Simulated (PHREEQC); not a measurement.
PHREEQC input (Pitzer model, pitzer.dat):

```
SOLUTION 1
  temp 24
  units mol/kgw
  pH 7 charge
  C(4) 0.74
  Na 1.16
  Si 0.00013
END
```

Output (species under 1e-10 mol/kgw left out):

```
Initial solution 1.

-----------------------------Solution composition------------------------------

	Elements           Molality       Moles

	C(4)              7.400e-01   7.400e-01
	Na                1.160e+00   1.160e+00
	Si                1.300e-04   1.300e-04

----------------------------Description of solution----------------------------

                                       pH  =   9.690      Charge balance
                                       pe  =   4.000
    Specific Conductance (µS/cm,  24°C)  = 59042
                        Density (g/cm³)  =   1.05824
                               Volume (L)  =   1.01245
                        Activity of water  =   0.975
                 Ionic strength (mol/kgw)  =   1.580e+00
                       Mass of water (kg)  =   1.000e+00
                 Total alkalinity (eq/kg)  =   1.160e+00
                       Total CO2 (mol/kg)  =   7.400e-01
                       Temperature (°C)  =  24.00
                  Electrical balance (eq)  =  -1.224e-09
 Percent error, 100*(Cat-|An|)/(Cat+|An|)  =  -0.00
                               Iterations  =  16
                         Gamma iterations  =   4
                      Osmotic coefficient  =   0.73258
                         Density of water  =   0.99729
                                  Total H  = 1.113330e+02
                                  Total O  = 5.772675e+01

----------------------------Distribution of species----------------------------

                                                    MacInnes  MacInnes
                                MacInnes       Log       Log       Log    mole V
   Species          Molality    Activity  Molality  Activity     Gamma  cm³/mol

   OH-             7.069e-05   4.481e-05    -4.151    -4.349    -0.198     -1.28
   H+              4.923e-10   2.041e-10    -9.308    -9.690    -0.383      0.00
   H2O             5.551e+01   9.752e-01     1.744    -0.011     0.000     18.06
C(4)          7.400e-01
   CO3-2           4.199e-01   3.241e-02    -0.377    -1.489    -1.113      1.67
   HCO3-           3.200e-01   1.474e-01    -0.495    -0.831    -0.337     28.47
   CO2             5.629e-05   6.856e-05    -4.250    -4.164     0.086     34.38
Na            1.160e+00
   Na+             1.160e+00   6.167e-01     0.064    -0.210    -0.274     -0.07
Si            1.300e-04
   H3SiO4-         8.497e-05   3.561e-05    -4.071    -4.448    -0.378     29.10
   H4SiO4          4.471e-05   5.104e-05    -4.350    -4.292     0.057     52.16
   H2SiO4-2        3.195e-07   1.112e-08    -6.496    -7.954    -1.458     (0)

------------------------------Saturation indices-------------------------------

  Phase               SI** log IAP   log K(297 K,   1 atm)

  Chalcedony       -0.71     -4.27   -3.56  SiO2
  CO2(g)           -2.71     -4.16   -1.46  CO2
  H2O(g)           -1.54     -0.01    1.53  H2O
  Nahcolite        -0.65    -11.39  -10.74  NaHCO3
  Natron           -1.19     -2.02   -0.82  Na2CO3:10H2O
  Quartz           -0.28     -4.27   -3.99  SiO2
  SiO2(a)          -1.60     -4.27   -2.67  SiO2
  Trona            -1.94    -13.32  -11.38  Na3H(CO3)2:2H2O

**For a gas, SI = log10(fugacity). Fugacity = pressure * phi / 1 atm.
  For ideal gases, phi = 1.
```

Precipitation was switched off in this run. Complexes and solids missing from the database can't appear. In brines, pH and single-ion activities rest on the MacInnes convention. Rows of some solids may be left out of the saturation table. The pe isn't typed and stays at its default of 4, so the indices of metals, sulfur and redox gases mean little.
